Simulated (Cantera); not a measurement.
Predominance diagram of Mg at 1052 °C against the partial pressures of O2 and Cl2 (log10, bar). Standard-state values (1 bar) from the NASA 1993 polynomials, evaluated with Cantera. Candidates: Mg(l), MgCl2(l), MgO(s). Only these pure phases compete in this equilibrium. Not in the tables: oxide halides.

```
log p(Cl2) \ log p(O2)
        columns: -24, -22.5, -21.1, -19.6, -18.1, -16.6, -15.2, -13.7, -12.2, -10.8, -9.3, -7.8, -6.4, -4.9, -3.4, -1.9, -0.5, 1
      1  A A A A A A A A A A A A A A A A A A
   -0.5  A A A A A A A A A A A A A A A A B B
   -1.9  A A A A A A A A A A A A A A B B B B
   -3.4  A A A A A A A A A A A A B B B B B B
   -4.8  A A A A A A A A A A B B B B B B B B
   -6.3  A A A A A A A A B B B B B B B B B B
   -7.7  A A A A A A B B B B B B B B B B B B
   -9.2  A A A A B B B B B B B B B B B B B B
  -10.6  A A B B B B B B B B B B B B B B B B
  -12.1  B B B B B B B B B B B B B B B B B B
  -13.5  B B B B B B B B B B B B B B B B B B
    -15  B B B B B B B B B B B B B B B B B B
```

A: MgCl2(l); B: MgO(s).
